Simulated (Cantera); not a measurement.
Cantera run:

```python
import numpy as np
import cantera as ct

gas_names = """
    O3 NO
""".split()
cond_names = """
    VN(s) V2O5(s) V2O5(L)
""".split()


# ... load() reads the species with a 1 bar reference pressure and builds the phases ...
species = {s.name: s for s in load("nasa_gas.yaml", gas_names) + load("nasa_condensed.yaml", cond_names)}
# Each term lists the table entries of one substance; the one whose range holds T is used.
reactions = {
    '6 VN + 7 O3(g) = 6 NO(g) + 3 V2O5':
        [(-6, ['VN(s)']), (-7, ['O3']), (6, ['NO']), (3, ['V2O5(s)', 'V2O5(L)'])],
}


def pick(names, T):
    return next(species[n] for n in names if species[n].thermo.min_temp <= T <= species[n].thermo.max_temp)


results = []
for label, terms in reactions.items():
    print(label)
    print("     T/K   dH/kJ  dS/(J/K)   dG/kJ   log10 K")
    for T in [300, 1173, 1248, 1323, 1398, 1473, 1548, 1623, 1698, 1773, 1848]:
        used = [(nu, pick(names, T)) for nu, names in terms]
        dH = sum(nu * s.thermo.h(T) for nu, s in used) / 1e6
        dS = sum(nu * s.thermo.s(T) for nu, s in used) / 1e3
        dG = dH - T * dS / 1e3
        logK = -dG * 1e6 / (ct.gas_constant * T * np.log(10))
        results.append((label, T, dH, dS, dG, logK, [s.name for _, s in used]))
        print(f"{T:8g} {dH:8.1f} {dS:8.1f} {dG:8.1f} {logK:8.2f}")
```

Result:

```
6 VN + 7 O3(g) = 6 NO(g) + 3 V2O5
     T/K   dH/kJ  dS/(J/K)   dG/kJ   log10 K
     300  -3793.8   -240.1  -3721.7   648.00
    1173  -3552.2     42.4  -3601.9   160.39
    1248  -3548.1     45.8  -3605.2   150.89
    1323  -3544.5     48.5  -3608.8   142.48
    1398  -3541.6     50.7  -3612.5   134.97
    1473  -3539.3     52.3  -3616.3   128.24
    1548  -3537.8     53.3  -3620.3   122.16
    1623  -3537.2     53.7  -3624.3   116.64
    1698  -3537.6     53.4  -3628.3   111.61
    1773  -3539.0     52.6  -3632.3   107.01
    1848  -3541.5     51.3  -3636.2   102.78
```

Source: NASA polynomial tables (part measured, part estimated), evaluated in Cantera. VN: taken at fixed stoichiometry. Condensed species are held in their standard states even where they would react or evaporate.
